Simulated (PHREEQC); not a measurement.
PHREEQC input (ion-association model, phreeqc.dat):

```
SOLUTION 1
  temp 85
  units mol/kgw
  pH 7 charge
  Cl 0.92
  Ca 0.46
  S(6) 0.00043
  Na 0.00068
  Mg 9e-05
END
```

Output:

```
Initial solution 1.

-----------------------------Solution composition------------------------------

	Elements           Molality       Moles

	Ca                4.600e-01   4.600e-01
	Cl                9.200e-01   9.200e-01
	Mg                9.000e-05   9.000e-05
	Na                6.800e-04   6.800e-04
	S(6)              4.300e-04   4.300e-04

----------------------------Description of solution----------------------------

                                       pH  =   6.177      Charge balance
                                       pe  =   4.000
    Specific Conductance (µS/cm,  85°C)  = 148169
                        Density (g/cm³)  =   1.00846
                               Volume (L)  =   1.04230
                        Activity of water  =   0.977
                 Ionic strength (mol/kgw)  =   1.380e+00
                       Mass of water (kg)  =   1.000e+00
                 Total alkalinity (eq/kg)  =  -1.084e-16
                       Temperature (°C)  =  85.00
                  Electrical balance (eq)  =  -1.674e-13
 Percent error, 100*(Cat-|An|)/(Cat+|An|)  =  -0.00
                               Iterations  =   6
                                  Total H  = 1.110124e+02
                                  Total O  = 5.550794e+01

----------------------------Distribution of species----------------------------

                                               Log       Log       Log    mole V
   Species          Molality    Activity  Molality  Activity     Gamma  cm³/mol

   H+              9.360e-07   6.656e-07    -6.029    -6.177    -0.148      0.00
   OH-             9.027e-07   4.699e-07    -6.044    -6.328    -0.284     -1.47
   H2O             5.551e+01   9.765e-01     1.744    -0.010     0.000     18.60
Ca            4.600e-01
   Ca+2            4.597e-01   9.605e-02    -0.338    -1.018    -0.680    -16.14
   CaSO4           2.849e-04   3.915e-04    -3.545    -3.407     0.138      8.71
   CaOH+           2.766e-08   2.339e-08    -7.558    -7.631    -0.073     (0)
   CaHSO4+         6.593e-09   5.574e-09    -8.181    -8.254    -0.073     (0)
Cl            9.200e-01
   Cl-             9.200e-01   5.125e-01    -0.036    -0.290    -0.254     18.81
H(0)          2.776e-24
   H2              1.388e-24   1.907e-24   -23.858   -23.720     0.138     28.57
Mg            9.000e-05
   Mg+2            8.975e-05   2.388e-05    -4.047    -4.622    -0.575    -21.73
   MgSO4           2.324e-07   3.194e-07    -6.634    -6.496     0.138      7.06
   MgOH+           1.788e-08   1.157e-08    -7.748    -7.937    -0.189     (0)
Na            6.800e-04
   Na+             6.799e-04   4.864e-04    -3.168    -3.313    -0.145      1.17
   NaSO4-          8.662e-08   5.274e-08    -7.062    -7.278    -0.215     21.82
   NaOH            1.663e-20   2.286e-20   -19.779   -19.641     0.138     (0)
O(0)          2.095e-29
   O2              1.047e-29   1.439e-29   -28.980   -28.842     0.138     33.36
S(6)          4.300e-04
   CaSO4           2.849e-04   3.915e-04    -3.545    -3.407     0.138      8.71
   SO4-2           1.447e-04   1.576e-05    -3.839    -4.802    -0.963     22.30
   MgSO4           2.324e-07   3.194e-07    -6.634    -6.496     0.138      7.06
   NaSO4-          8.662e-08   5.274e-08    -7.062    -7.278    -0.215     21.82
   CaHSO4+         6.593e-09   5.574e-09    -8.181    -8.254    -0.073     (0)
   HSO4-           5.709e-09   4.827e-09    -8.243    -8.316    -0.073     42.86

------------------------------Saturation indices-------------------------------

  Phase               SI** log IAP   log K(358 K,   1 atm)

  Gypsum           -1.07     -5.84   -4.77  CaSO4:2H2O
  H2(g)           -20.60    -23.72   -3.12  H2
  H2O(g)           -0.26     -0.01    0.25  H2O
  Halite           -5.21     -3.60    1.61  NaCl
  O2(g)           -25.73    -28.84   -3.11  O2

**For a gas, SI = log10(fugacity). Fugacity = pressure * phi / 1 atm.
  For ideal gases, phi = 1.
```

No solid was allowed to form. Caution: at this ionic strength the ion-association model is outside its range; a Pitzer model would be the better tool where its parameters exist. Complexes and solids missing from the database can't appear. At this temperature some constants are extrapolated from 25 °C, and those without enthalpy data are left unchanged. Rows of some solids may be left out of the saturation table. The pe isn't typed and stays at its default of 4, so the indices of metals, sulfur and redox gases mean little. Solids whose constants lack an enthalpy keep their 25 °C log K in the table.
